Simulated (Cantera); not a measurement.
**Reactions in the system H-Hg-O**

Standard-state values (1 bar) from the NASA 1993 polynomials, evaluated with Cantera. Values are per mole of reaction as written; species without (g) are pure solids or liquids, kept so even where they would boil at 1 bar.

O₃(g) + 3 Hg → 3 HgO

```tsv
T (K)	ΔH° (kJ)	ΔS° (J/K)	ΔG° (kJ)	log10 K
500	-410.5	-247.2	-286.9	29.97
525	-409.8	-245.9	-280.7	27.93
550	-409.1	-244.6	-274.6	26.08
575	-408.4	-243.3	-268.5	24.39
600	-407.6	-242.0	-262.4	22.84
625	-406.9	-240.8	-256.4	21.43
650	-406.1	-239.5	-250.4	20.12
675	-405.2	-238.3	-244.4	18.91
700	-404.4	-237.0	-238.5	17.79
725	-403.5	-235.8	-232.6	16.75
750	-402.7	-234.7	-226.7	15.79
```

H₂O₂(g) + Hg → HgO + H₂O(g)

```
T (K)  ΔH° (kJ)  ΔS° (J/K)  ΔG° (kJ)  log10 K
-----  --------  ---------  --------  -------
500      -194.6      -47.0    -171.0    17.87
525      -194.3      -46.6    -169.9    16.90
550      -194.1      -46.1    -168.7    16.02
575      -193.8      -45.7    -167.6    15.22
600      -193.6      -45.3    -166.4    14.49
625      -193.3      -44.9    -165.3    13.82
650      -193.1      -44.5    -164.2    13.19
675      -192.8      -44.1    -163.1    12.62
700      -192.6      -43.7    -162.0    12.09
725      -192.3      -43.4    -160.9    11.59
750      -192.1      -43.0    -159.8    11.13
```
